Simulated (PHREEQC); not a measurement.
Predominance of As at 40 °C: total As 4e-06 mol/kgw, in an inert sodium salt; pH is set by adding NaOH or an inert acid, and the ionic strength runs from 0.010 to 0.46 mol/kgw over the map. No CO2 enters from the air. The second axis is pe, inside the stability field of water, with full redox equilibrium. Only these solids could form: Arsenolite, As_native.  Each point names the form that holds most of the As.

Model: ion-association model, wateq4f.dat, run in PHREEQC.

**Question.** Which form predominates at each of these points? (1) pH 13, pe -2 (Eh -0.12 V); (2) pH 9, pe 0 (Eh 0.00 V); (3) pH 1, pe 11 (Eh 0.68 V); (4) pH 1, pe 2 (Eh 0.12 V); (5) pH 1, pe 12 (Eh 0.75 V).

**Answer.** (1) AsO4-3; (2) HAsO4-2; (3) H3AsO4 (aq); (4) H3AsO3 (aq); (5) H3AsO4 (aq).

Phases and species missing from the database can't appear, and slow reactions may keep a real system off this map. Away from 25 °C the constants follow the database's enthalpies or fits; those with neither stay at their 25 °C values.
